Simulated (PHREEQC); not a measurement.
Part of a PHREEQC output (ion-association model, phreeqc.dat) (species under 1e-09 mol/kgw left out):

```
Initial solution 1.

-----------------------------Solution composition------------------------------

	Elements           Molality       Moles

	B                 2.500e-04   2.500e-04
	Cu(2)             1.000e-02   1.000e-02
	F                 1.000e-03   1.000e-03
	N(5)              2.000e-02   2.000e-02
	Na                2.600e-02   2.600e-02
	S(6)              1.300e-02   1.300e-02

----------------------------Description of solution----------------------------

                                       pH  =   3.389      Charge balance
                                       pe  =   4.000
    Specific Conductance (µS/cm,  25°C)  = 4247
                        Density (g/cm³)  =   1.00020
                               Volume (L)  =   1.00355
                        Activity of water  =   0.999
                 Ionic strength (mol/kgw)  =   5.684e-02
                       Mass of water (kg)  =   1.000e+00
                 Total alkalinity (eq/kg)  =  -1.000e-03
                       Temperature (°C)  =  25.00
                  Electrical balance (eq)  =   8.403e-15
 Percent error, 100*(Cat-|An|)/(Cat+|An|)  =   0.00
                               Iterations  =  11
                                  Total H  = 1.110142e+02
                                  Total O  = 5.561896e+01

----------------------------Distribution of species----------------------------

                                               Log       Log       Log    mole V
   Species          Molality    Activity  Molality  Activity     Gamma  cm³/mol

   H+              4.814e-04   4.085e-04    -3.318    -3.389    -0.071      0.00
   H2O             5.551e+01   9.989e-01     1.744    -0.000     0.000     18.07
B             2.500e-04
   H3BO3           2.479e-04   2.512e-04    -3.606    -3.600     0.006     39.23
   BF2(OH)2-       1.417e-06   1.153e-06    -5.849    -5.938    -0.089     (0)
   BF3OH-          3.259e-07   2.652e-07    -6.487    -6.576    -0.089     (0)
   BF4-            2.785e-07   2.266e-07    -6.555    -6.645    -0.089     (0)
   BF(OH)3-        6.303e-08   5.130e-08    -7.200    -7.290    -0.089     (0)
Cu(2)         1.000e-02
   Cu+2            7.141e-03   3.333e-03    -2.146    -2.477    -0.331    -26.09
   CuSO4           2.821e-03   2.858e-03    -2.550    -2.544     0.006     13.09
   CuF+            3.823e-05   3.111e-05    -4.418    -4.507    -0.089     (0)
   CuOH+           1.009e-07   8.151e-08    -6.996    -7.089    -0.093     (0)
   Cu2(OH)2+2      6.629e-09   2.907e-09    -8.179    -8.537    -0.358     (0)
F             1.000e-03
   F-              6.390e-04   5.130e-04    -3.194    -3.290    -0.095     -1.12
   HF              3.101e-04   3.142e-04    -3.508    -3.503     0.006     12.50
   CuF+            3.823e-05   3.111e-05    -4.418    -4.507    -0.089     (0)
   NaF             6.064e-06   6.144e-06    -5.217    -5.212     0.006      7.26
   BF2(OH)2-       1.417e-06   1.153e-06    -5.849    -5.938    -0.089     (0)
   HF2-            7.600e-07   6.185e-07    -6.119    -6.209    -0.089     22.26
   BF3OH-          3.259e-07   2.652e-07    -6.487    -6.576    -0.089     (0)
   BF4-            2.785e-07   2.266e-07    -6.555    -6.645    -0.089     (0)
   BF(OH)3-        6.303e-08   5.130e-08    -7.200    -7.290    -0.089     (0)
N(5)          2.000e-02
   NO3-            2.000e-02   1.594e-02    -1.699    -1.797    -0.098     29.69
Na            2.600e-02
   Na+             2.546e-02   2.081e-02    -1.594    -1.682    -0.087     -1.19
   NaSO4-          5.334e-04   4.381e-04    -3.273    -3.358    -0.085     15.58
   NaF             6.064e-06   6.144e-06    -5.217    -5.212     0.006      7.26
S(6)          1.300e-02
   SO4-2           9.441e-03   4.200e-03    -2.025    -2.377    -0.352     15.29
   CuSO4           2.821e-03   2.858e-03    -2.550    -2.544     0.006     13.09
   NaSO4-          5.334e-04   4.381e-04    -3.273    -3.358    -0.085     15.58
   HSO4-           2.049e-04   1.668e-04    -3.688    -3.778    -0.089     40.47

------------------------------Saturation indices-------------------------------

  Phase               SI** log IAP   log K(298 K,   1 atm)

  H2(g)           -14.83    -17.93   -3.10  H2
  H2O(g)           -1.50     -0.00    1.50  H2O
  O2(g)           -53.63    -56.53   -2.89  O2

**For a gas, SI = log10(fugacity). Fugacity = pressure * phi / 1 atm.
  For ideal gases, phi = 1.
```

Q: What share of the F does its main species hold, and what mean charge does dissolved F carry?

A: F- holds 64 % of the F; over all its species the charge per F is -0.60.

This is a speciation only: nothing precipitates in the calculation. Species that the database lacks are ignored. Real BF4- forms and hydrolyses slowly; the run takes it at equilibrium. Rows of some solids may be left out of the saturation table. The pe isn't typed and stays at its default of 4, so the indices of metals, sulfur and redox gases mean little.
